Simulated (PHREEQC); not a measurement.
PHREEQC input (ion-association model, wateq4f.dat):

```
SOLUTION 1
  temp 25
  units mmol/kgw
  pH 7 charge
  S(6) 1.1
  Na 1.1
  K 6.239
  Cl 6.2
END
```

Output:

```
Initial solution 1.

-----------------------------Solution composition------------------------------

	Elements           Molality       Moles

	Cl                6.200e-03   6.200e-03
	K                 6.239e-03   6.239e-03
	Na                1.100e-03   1.100e-03
	S(6)              1.100e-03   1.100e-03

----------------------------Description of solution----------------------------

                                       pH  =   3.041      Charge balance
                                       pe  =   4.000
                        Activity of water  =   1.000
                 Ionic strength (mol/kgw)  =   9.302e-03
                       Mass of water (kg)  =   1.000e+00
                 Total alkalinity (eq/kg)  =  -1.061e-03
                       Temperature (°C)  =  25.00
                  Electrical balance (eq)  =   1.563e-13
 Percent error, 100*(Cat-|An|)/(Cat+|An|)  =   0.00
                               Iterations  =   5
                                  Total H  = 1.110135e+02
                                  Total O  = 5.551062e+01

----------------------------Distribution of species----------------------------

                                               Log       Log       Log    mole V
   Species          Molality    Activity  Molality  Activity     Gamma  cm³/mol

   H+              9.949e-04   9.109e-04    -3.002    -3.041    -0.038      0.00
   OH-             1.217e-11   1.099e-11   -10.915   -10.959    -0.044     (0)
   H2O             5.551e+01   9.997e-01     1.744    -0.000     0.000     18.07
Cl            6.200e-03
   Cl-             6.200e-03   5.601e-03    -2.208    -2.252    -0.044     (0)
H(0)          1.172e-17
   H2              5.862e-18   5.875e-18   -17.232   -17.231     0.001     (0)
K             6.239e-03
   K+              6.210e-03   5.610e-03    -2.207    -2.251    -0.044     (0)
   KSO4-           2.936e-05   2.666e-05    -4.532    -4.574    -0.042     (0)
Na            1.100e-03
   Na+             1.096e-03   9.930e-04    -2.960    -3.003    -0.043     (0)
   NaSO4-          3.708e-06   3.366e-06    -5.431    -5.473    -0.042     (0)
O(0)          0.000e+00
   O2              0.000e+00   0.000e+00   -57.919   -57.918     0.001     (0)
S(6)          1.100e-03
   SO4-2           1.001e-03   6.763e-04    -3.000    -3.170    -0.170     (0)
   HSO4-           6.614e-05   5.989e-05    -4.180    -4.223    -0.043     (0)
   KSO4-           2.936e-05   2.666e-05    -4.532    -4.574    -0.042     (0)
   NaSO4-          3.708e-06   3.366e-06    -5.431    -5.473    -0.042     (0)

------------------------------Saturation indices-------------------------------

  Phase               SI** log IAP   log K(298 K,   1 atm)

  H2(g)           -14.08    -17.23   -3.15  H2
  H2O(g)           -1.51     -0.00    1.51  H2O
  Halite           -6.84     -5.25    1.58  NaCl
  Mirabilite       -8.06     -9.18   -1.11  Na2SO4:10H2O
  O2(g)           -55.03    -57.92   -2.89  O2
  Thenardite       -9.00     -9.18   -0.18  Na2SO4

**For a gas, SI = log10(fugacity). Fugacity = pressure * phi / 1 atm.
  For ideal gases, phi = 1.
```

No solid was allowed to form. Rows of some solids may be left out of the saturation table. The pe isn't typed and stays at its default of 4, so the indices of metals, sulfur and redox gases mean little.
